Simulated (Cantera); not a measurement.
Input (Python, Cantera):

```python
import numpy as np
import cantera as ct

gas = ct.Solution("gri30.yaml")
gas.TPX = 1250, 1000000, {'CH4': 1, 'O2': 1.67, 'N2': 6.27}
reactor = ct.IdealGasReactor(gas, energy="on", clone=False)
net = ct.ReactorNet([reactor])
net.rtol, net.atol = 1e-08, 1e-16
show = ['CH4', 'O2', 'CH2O', 'H2O2', 'C2H', 'CH2CO', 'CO2']
times = np.geomspace(3e-06, 2, 14)

steps = ct.SolutionArray(gas, extra=["t"])
rows = []
print(f"{'t/s':>10s}{'T/K':>9s}{'P/Pa':>11s}" + "".join(f"{s:>11s}" for s in show))
for t in times:
    while net.time < t:
        t_next = net.step()
        steps.append(gas.state, t=t_next)
    rows.append([np.interp(t, steps.t, y) for y in (steps.T, steps.P, *steps(*show).X.T)])
    print(f"{t:10.3e}{rows[-1][0]:9.1f}{rows[-1][1]:11.4g}" + "".join(f"{x:11.3e}" for x in rows[-1][2:]))
rate = np.gradient(steps.T, steps.t)
print("integrator steps:", len(steps.t))
if steps.T.max() > steps.T[0] + 200:
    print(f"time of steepest temperature rise: {steps.t[rate.argmax()]:.4e} s")
gas.TPX = 1250, 1000000, {'CH4': 1, 'O2': 1.67, 'N2': 6.27}
gas.equilibrate("UV")
print(f"equilibrium (UV): T = {gas.T:.1f} K  " + "  ".join(f"{s} {gas[s].X[0]:.3e}" for s in show))
```

It prints:

```
       t/s      T/K       P/Pa        CH4         O2       CH2O       H2O2        C2H      CH2CO        CO2
 3.000e-06   1250.0      1e+06  1.119e-01  1.868e-01  1.642e-09  1.164e-09  2.149e-32  1.490e-21  3.653e-15
 8.416e-06   1250.0      1e+06  1.119e-01  1.868e-01  1.370e-08  8.017e-09  5.973e-30  4.128e-19  9.088e-14
 2.361e-05   1250.0      1e+06  1.119e-01  1.868e-01  1.277e-07  4.485e-08  2.322e-27  1.226e-16  2.906e-12
 6.624e-05   1250.0      1e+06  1.119e-01  1.868e-01  1.522e-06  1.599e-07  2.047e-24  6.205e-14  1.365e-10
 1.858e-04   1250.1      1e+06  1.118e-01  1.868e-01  1.741e-05  2.748e-07  1.767e-21  2.720e-11  4.987e-09
 5.213e-04   1251.0  1.001e+06  1.117e-01  1.867e-01  9.507e-05  5.105e-07  1.572e-19  1.533e-09  4.585e-08
 1.462e-03   1257.6  1.006e+06  1.106e-01  1.859e-01  5.082e-04  2.138e-06  3.580e-17  9.839e-08  9.169e-07
 4.103e-03   3046.4  2.573e+06  2.851e-12  3.765e-03  1.810e-08  1.001e-06  3.250e-16  5.056e-14  4.675e-02
 1.151e-02   3046.4  2.573e+06  2.851e-12  3.765e-03  1.810e-08  1.001e-06  3.250e-16  5.056e-14  4.675e-02
 3.229e-02   3046.4  2.573e+06  2.851e-12  3.765e-03  1.810e-08  1.001e-06  3.250e-16  5.056e-14  4.675e-02
 9.058e-02   3046.4  2.573e+06  2.851e-12  3.765e-03  1.810e-08  1.001e-06  3.250e-16  5.056e-14  4.675e-02
 2.541e-01   3046.4  2.573e+06  2.851e-12  3.765e-03  1.810e-08  1.001e-06  3.250e-16  5.056e-14  4.675e-02
 7.129e-01   3046.4  2.573e+06  2.851e-12  3.765e-03  1.810e-08  1.001e-06  3.250e-16  5.056e-14  4.675e-02
 2.000e+00   3046.4  2.573e+06  2.851e-12  3.765e-03  1.810e-08  1.001e-06  3.250e-16  5.056e-14  4.675e-02
integrator steps: 2379
time of steepest temperature rise: 2.6877e-03 s
equilibrium (UV): T = 3046.4 K  CH4 3.388e-12  O2 3.765e-03  CH2O 1.810e-08  H2O2 1.001e-06  C2H 3.455e-16  CH2CO 5.433e-14  CO2 4.675e-02
```

Detailed kinetics in Cantera: GRI-Mech 3.0 (53 species, 325 reactions). Above 3000 K some thermodynamic fits are extrapolated.
